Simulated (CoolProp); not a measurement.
R1234ze(E) at 247.35 K and 3.41 MPa is throttled through a valve to 0.543 MPa with no heat exchange. Each further row changes one setting.

The numbers come from the reference Helmholtz-energy equation of state, Thol 2016 in CoolProp.

```tsv
case	temperature change (K)
as stated	[?]
outlet pressure 0.163 MPa	[?]
outlet pressure 0.706 MPa	[?]
```

Problem. What belongs in the gaps?

Solution. 
- as stated, temperature change (K): +0.9
- outlet pressure 0.163 MPa, temperature change (K): +1.0
- outlet pressure 0.706 MPa, temperature change (K): +0.8
